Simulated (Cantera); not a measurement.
A Cantera script and what it prints.

```python
import numpy as np
import cantera as ct

gas_names = """
    C CF CF2 CF3 CF4 CH CHF3 CH2 CH2F2 CH3 CH3F CH4 C2 C2F2 C2F4 C2H C2HF C2H2,acetylene C2H2,vinylidene
    C2H3,vinyl C2H4 C2H5 C2H6 C3 C3H3,propargyl C3H4,allene C3H4,propyne C3H4,cyclo- C3H5,allyl
    C3H6,propylene C3H6,cyclo- C3H7,n-propyl C3H7,i-propyl C3H8 C4 C4H2 C4H4,1,3-cyclo- C4H6,butadiene
    C4H6,2-butyne C4H6,cyclo- C4H8,1-butene C4H8,cis2-buten C4H8,tr2-butene C4H8,isobutene C4H8,cyclo-
    C4H9,n-butyl C4H9,i-butyl C4H9,s-butyl C4H9,t-butyl C4H10,isobutane C4H10,n-butane C5 C5H6,1,3cyclo-
    C5H8,cyclo- C5H10,1-pentene C5H10,cyclo- C5H11,pentyl C5H11,t-pentyl C5H12,n-pentane C5H12,i-pentane
    CH3C(CH3)2CH3 C6H2 C6H5,phenyl C6H6 C6H10,cyclo- C6H12,1-hexene C6H12,cyclo- C6H13,n-hexyl
    C7H7,benzyl C7H8 C7H14,1-heptene C7H15,n-heptyl C7H16,n-heptane C8H8,styrene C8H10,ethylbenz
    C8H16,1-octene C8H17,n-octyl C8H18,isooctane C8H18,n-octane C9H19,n-nonyl C10H8,naphthale
    C10H21,n-decyl C12H9,o-bipheny C12H10,bipheny F F2 H HF H2 H2F2 H3F3 H4F4 H5F5 H6F6 H7F7
""".split()
cond_names = """
    C(gr) C6H6(L) C7H8(L) C8H18(L),n-octa
""".split()


def load(file, names, dense=False):
    # The tables refer to 1 bar. Condensed volumes are neglected.
    table = {s.name: s for s in ct.Species.list_from_file(file)}
    out = []
    for n in names:
        d = dict(table[n].input_data)
        d["thermo"] = dict(d["thermo"], **{"reference-pressure": 1e5})
        if dense:
            d["equation-of-state"] = {"model": "constant-volume", "density": "1e6 g/cm^3"}
        out.append(ct.Species.from_dict(d))
    return out


gas = ct.Solution(thermo="ideal-gas", species=load("nasa_gas.yaml", gas_names))
cond = {s.name: ct.Solution(thermo="fixed-stoichiometry", species=[s], name=s.name)
        for s in load("nasa_condensed.yaml", cond_names, dense=True)}
atoms = {
    'CH2F2': {'C': 1, 'H': 2, 'F': 2},
    'F2': {'F': 2},
}
top_T = {'C(gr)': 4500}  # K; cautious upper limits of use, not melting points


def equilibrate(T, P, feed):
    n = {}
    for name, mol in feed.items():
        for a, k in atoms[name].items():
            n[a] = n.get(a, 0.0) + k * mol
    gas.TPX = T, P, n
    mass = sum(n.values()) * gas.mean_molecular_weight
    gas.equilibrate("TP")
    valid = [c for c in cond.values() if c.min_temp <= T <= top_T.get(c.name, c.max_temp)]
    mix = ct.Mixture([(gas, mass / gas.mean_molecular_weight)] + [(c, 0.0) for c in valid])
    mix.T, mix.P = T, P
    mix.equilibrate("TP", solver="vcs", rtol=1e-11, max_steps=5000)
    return mix


results = []
feed = {'CH2F2': 1, 'F2': 0.3}  # mol
P = 94  # Pa
for T in [825, 900, 975, 1050, 1125, 1200, 1275, 1350, 1425, 1500, 1575, 1650]:
    mix = equilibrate(T, P, feed)
    results.append((T, P, feed, dict(zip(mix.species_names, mix.species_moles))))

top = {s: max(r[3][s] / sum(r[3][g] for g in gas_names) for r in results) for s in gas_names}
cols = sorted((s for s in top if top[s] > 0.001), key=lambda s: -top[s])[:5]
seen = [c for c in cond_names if any(r[3].get(c, 0) > 1e-12 for r in results)]
print("log10 of partial pressures in bar; condensed amounts in mol")
print(f"{'T/K':>10s}" + "".join(f"{s[:9]:>10s}" for s in cols + seen))
for T, P, feed, n in results:
    ng = sum(n[g] for g in gas_names)
    print(f"{T:10.4g}" + "".join(f"{np.log10(max(n[s] / ng * P / 1e5, 1e-99)):10.3f}" for s in cols)
          + "".join(f"{n.get(c, 0):10.4g}" for c in seen))
```

Result:

```
log10 of partial pressures in bar; condensed amounts in mol
       T/K        HF       CF4       CF2         F     C(gr)
       825    -3.058    -4.183   -14.497   -15.753      0.85
       900    -3.058    -4.183   -13.001   -14.088      0.85
       975    -3.058    -4.183   -11.737   -12.679      0.85
      1050    -3.058    -4.183   -10.656   -11.470      0.85
      1125    -3.058    -4.183    -9.720   -10.422      0.85
      1200    -3.058    -4.183    -8.903    -9.505      0.85
      1275    -3.058    -4.183    -8.183    -8.695      0.85
      1350    -3.058    -4.183    -7.544    -7.975      0.85
      1425    -3.058    -4.184    -6.974    -7.331    0.8499
      1500    -3.058    -4.185    -6.462    -6.751    0.8497
      1575    -3.059    -4.188    -6.001    -6.227    0.8492
      1650    -3.060    -4.197    -5.585    -5.752     0.848
```

These are equilibrium values from Cantera (NASA tables, ideal gas, pure condensed phases), not measurements of a reactor. Condensed phases not in the tables: fluorocarbon polymer. Gases not in the tables: C2F6 and larger saturated fluorocarbons.
